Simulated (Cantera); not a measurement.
What does this Cantera script print?

```python
import numpy as np
import cantera as ct

gas_names = [...]  # 113 gases of nasa_gas.yaml made of C, F, H, Si
cond_names = """
    C(gr) C6H6(L) C7H8(L) C8H18(L),n-octa Si(cr) Si(L) SiC(b)
""".split()


# ... load() reads the species with a 1 bar reference pressure and builds the phases ...
atoms = {
    'C2F6': {'C': 2, 'F': 6},
    'CH4': {'C': 1, 'H': 4},
    'H2': {'H': 2},
    'Si': {'Si': 1},
}
top_T = {'C(gr)': 4500, 'SiC(b)': 3050}  # K; cautious upper limits of use, not melting points


# ... equilibrate(T, P, feed) seeds the gas with the atoms and calls Mixture.equilibrate('TP', solver="vcs", rtol=1e-11, max_steps=5000) ...
results = []
feed = {'C2F6': 1, 'CH4': 0.51, 'H2': 1.2, 'Si': 0.034}  # mol
T = 2575  # K
P = 1000  # Pa
mix = equilibrate(T, P, feed)
results.append((T, P, feed, dict(zip(mix.species_names, mix.species_moles))))
x = sorted(zip(gas.X, gas.species_names), reverse=True)
print(f"T = {T:g} K  P = {P:g} Pa  gas = {mix.phase_moles(0):.4g} mol")
print("   x: " + "  ".join(f"{s} {v:.3e}" for v, s in x if v > 1e-06))
print("   condensed (mol): " + ("  ".join(f"{mix.phase(i).name} {mix.phase_moles(i):.4g}"
      for i in range(1, mix.n_phases) if mix.phase_moles(i) > 1e-12) or "none"))
```

Output:

```
T = 2575 K  P = 1000 Pa  gas = 5.763 mol
   x: HF 7.691e-01  F 1.908e-01  CF2 2.485e-02  CF 7.790e-03  SiF4 5.584e-03  H 1.222e-03  SiF3 3.118e-04  C3 1.542e-04  CF3 7.939e-05  C 4.527e-05  CF4 3.237e-05  C2 1.441e-05  H2 1.244e-05  C2F2 3.424e-06  SiF2 3.297e-06  C2HF 2.366e-06  C2H 1.505e-06
   condensed (mol): C(gr) 2.318
```

Method: chemical equilibrium by Gibbs-energy minimisation in Cantera with the NASA 1993 tables (ideal gas, pure condensed phases). The feed counts by its element totals alone. The tables' values for SiF3 are old estimates; treat these amounts as uncertain.
